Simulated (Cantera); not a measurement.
Cantera run:

```python
import numpy as np
import cantera as ct

gas_names = """
    F FO FO2 F2 F2O FS2F,fluorodisu H HF HNO HNO2 HNO3 HOF HO2 HSO3F H2 H2F2 H2O H2O2 H2S H2SO4 H3F3
    H4F4 H5F5 H6F6 H7F7 N NF NF2 NF3 NH NH2 NH3 NH2OH NO NO2 NO3 N2 N2H2 N2H4 N2O O OH O2 O3 S SF SF2
    SF3 SF4 SF5 SF6 SH SN SO SOF2 SO2 SO2F2 SO3 S2 S2F2,thiothiony S2O S8
""".split()
cond_names = """
    H2O(s) H2O(L) H2SO4(L) S(cr1) S(cr2) S(L)
""".split()


def load(file, names, dense=False):
    # The tables refer to 1 bar. Condensed volumes are neglected.
    table = {s.name: s for s in ct.Species.list_from_file(file)}
    out = []
    for n in names:
        d = dict(table[n].input_data)
        d["thermo"] = dict(d["thermo"], **{"reference-pressure": 1e5})
        if dense:
            d["equation-of-state"] = {"model": "constant-volume", "density": "1e6 g/cm^3"}
        out.append(ct.Species.from_dict(d))
    return out


gas = ct.Solution(thermo="ideal-gas", species=load("nasa_gas.yaml", gas_names))
cond = {s.name: ct.Solution(thermo="fixed-stoichiometry", species=[s], name=s.name)
        for s in load("nasa_condensed.yaml", cond_names, dense=True)}
atoms = {
    'SF6': {'S': 1, 'F': 6},
    'H2O': {'H': 2, 'O': 1},
    'N2': {'N': 2},
}
top_T = {}  # K; cautious upper limits of use, not melting points


def equilibrate(T, P, feed):
    n = {}
    for name, mol in feed.items():
        for a, k in atoms[name].items():
            n[a] = n.get(a, 0.0) + k * mol
    gas.TPX = T, P, n
    mass = sum(n.values()) * gas.mean_molecular_weight
    gas.equilibrate("TP")
    valid = [c for c in cond.values() if c.min_temp <= T <= top_T.get(c.name, c.max_temp)]
    mix = ct.Mixture([(gas, mass / gas.mean_molecular_weight)] + [(c, 0.0) for c in valid])
    mix.T, mix.P = T, P
    mix.equilibrate("TP", solver="vcs", rtol=1e-11, max_steps=5000)
    return mix


results = []
feed = {'SF6': 1, 'H2O': 0.13, 'N2': 45}  # mol
T = 1698  # K
P = 1333.22  # Pa
mix = equilibrate(T, P, feed)
results.append((T, P, feed, dict(zip(mix.species_names, mix.species_moles))))
print(gas.report(threshold=0.001))
for i in range(1, mix.n_phases):
    print(f"{mix.phase(i).name:16s} {mix.phase_moles(i):12.5e} mol")
```

Output:

```
       temperature   1698 K
          pressure   1333.2 Pa
           density   0.0026675 kg/m^3
  mean mol. weight   28.247 kg/kmol
   phase of matter   gas

                          1 kg             1 kmol
                     ---------------   ---------------
          enthalpy        1.4953e+06        4.2237e+07  J
   internal energy        9.9547e+05        2.8119e+07  J
           entropy             10060        2.8416e+05  J/K
    Gibbs function       -1.5586e+07       -4.4026e+08  J
 heat capacity c_p            1233.8             34853  J/K
 heat capacity c_v             939.5             26539  J/K

                      mass frac. Y      mole frac. X     chem. pot. / RT
                     ---------------   ---------------   ---------------
                 F          0.048842           0.07262           -22.828
                HF         0.0036917         0.0052124            -53.03
                N2           0.89468           0.90214           -30.822
               SF2          0.037733          0.015214           -66.221
               SF3         0.0046297         0.0014685           -89.049
              SOF2         0.0062739         0.0020594           -90.315
     [  +56 minor]         0.0041467         0.0012857

S(L)              0.00000e+00 mol
```

Method: chemical equilibrium by Gibbs-energy minimisation in Cantera with the NASA 1993 tables (ideal gas, pure condensed phases). The tables' values for SOF2, SF3, S2F2 (SSF2) are old estimates; treat these amounts as uncertain.
